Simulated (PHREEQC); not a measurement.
Solution (61 °C): 0.0018 mol H2SiF6, 0.0032 mol KF and 0.012 mol H3PO4 per kg of water. Closed to the air; pH follows from the charge balance.

All values are PHREEQC results (ion-association model, phreeqc.dat), not measurements.

Problem. Give the saturation index SI = log(IAP/K) of SiO2(a) (SiO2), Quartz (SiO2), Chalcedony (SiO2), before anything precipitates. Which could form?

Solution. SiO2(a) -0.64; Quartz +0.42; Chalcedony +0.09. Supersaturated: Quartz, Chalcedony. (pH 2.30.)

Away from 25 °C the constants follow the database's enthalpies or fits; those with neither stay at their 25 °C values. SiF6-2 is the database's only silicon fluoride.
